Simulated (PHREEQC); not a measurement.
Consider water at 25 °C with 0.0015 mol KH2PO4, 0.00045 mol H2SO4 and 0.00043 mol H4SiO4 per kg of water. Closed to the air; pH follows from the charge balance.

Computed with PHREEQC (ion-association model, wateq4f.dat).

Give the saturation index SI = log(IAP/K) of SiO2(a) (SiO2), Chalcedony (SiO2), Quartz (SiO2), before anything precipitates. Which could form?

SiO2(a) -0.65; Chalcedony +0.19; Quartz +0.61. Supersaturated: Chalcedony, Quartz. (pH 3.15.)

H3PO4, which wateq4f.dat lacks, is added to it with the constant of phreeqc.dat.
